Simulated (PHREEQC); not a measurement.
Predominance of As at 25 °C: total As 0.004 mol/kgw, Br 0.00042, P 0.007, in an inert sodium salt; pH is set by adding NaOH or an inert acid, and the ionic strength runs from 0.13 to 0.33 mol/kgw over the map. No CO2 enters from the air. The second axis is pe, inside the stability field of water, with full redox equilibrium. The run lets Arsenolite, As_native precipitate or redissolve, and no other solid.  Each point names the form that holds most of the As.

The numbers come from PHREEQC with the ion-association model, wateq4f.dat.

At pe = -2.5, how does the predominant form change with pH (grid from 3 to 13, step 1)?

As_native (solid) at pH 3 to 5; H3AsO3 (aq) at pH 6 to 8; HAsO4-2 at pH 9 to 11; AsO4-3 at pH 12 to 13.

At pe = -7, how does the predominant form change with pH (grid from 8 to 13, step 1)?

As_native (solid) at pH 8 to 9; H2AsO3- at pH 10 to 11; AsO4-3 at pH 12 to 13.

Phases and species missing from the database can't appear, and slow reactions may keep a real system off this map. H3PO4, which wateq4f.dat lacks, is added to it with the constant of phreeqc.dat. Bromine and chlorine redox is not in the database.
